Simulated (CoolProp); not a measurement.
Vapour-liquid equilibrium of R134a (1) + CF3OCH3 (HFE-143m) (2) at 6.86 bar; x and y are mole fractions of (1).

The numbers come from the multi-fluid Helmholtz-energy mixture model, Tillner-Roth 1994 and Akasaka 2012; pair parameters Bell 2016 in CoolProp.

| x | bubble temperature (K) | y at the bubble point | dew temperature at overall composition x (K) | liquid density (mol/L) |
|---|---|---|---|---|
| 0.05 | 304.0 | 0.059 | 304.0 | 10.75 |
| 0.125 | 303.4 | 0.143 | 303.5 | 10.83 |
| 0.2 | 302.9 | 0.225 | 303.0 | 10.91 |
| 0.275 | 302.4 | 0.304 | 302.5 | 10.99 |
| 0.35 | 301.9 | 0.381 | 302.1 | 11.07 |
| 0.425 | 301.5 | 0.456 | 301.7 | 11.15 |
| 0.5 | 301.1 | 0.530 | 301.3 | 11.23 |
| 0.575 | 300.8 | 0.602 | 300.9 | 11.31 |
| 0.65 | 300.4 | 0.673 | 300.5 | 11.39 |
| 0.725 | 300.1 | 0.744 | 300.2 | 11.48 |
| 0.8 | 299.8 | 0.814 | 299.9 | 11.56 |
| 0.875 | 299.6 | 0.884 | 299.6 | 11.64 |
| 0.95 | 299.3 | 0.954 | 299.3 | 11.73 |

No azeotrope shows between x = 0.05 and 0.95.

Pair parameters are fitted to limited data, so mixtures are less certain than the pure fluids.
